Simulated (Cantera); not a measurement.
A perfectly stirred reactor is fed with 5.21 % C2H4, 10.4 % O2, 84.4 % N2, equivalence ratio 1.5, at 0.420 bar; it is adiabatic with a 775 K inlet, and is followed from long to short residence time, starting on the burning branch (τ in s: 0.046, 0.018, 0.0068, 0.0027, 0.001, 0.0004, 0.00015, 6e-05, 2.3e-05, 9e-06, 3.5e-06).

Model: GRI-Mech 3.0 (53 species, 325 reactions), integrated in Cantera. GRI-Mech 3.0 was tuned for natural gas; its chemistry of ethylene as a main component is partial and can be far from experiment.

One state of this run: T (K) = 1697; x C2H4 = 0.00116; x O2 = 0.00940; x HCO = 1.56e-5; x N2O = 2.87e-8; x C2H = 2.96e-6; x C2H2 = 0.00232; x NO = 3.94e-5. x: mole fraction; the columns are a selection and need not sum to one.

Task: Which value of τ (s) does it belong to?
A. 0.00015
B. 0.046
C. 0.00040
D. 0.0010

Result: C, 0.00040
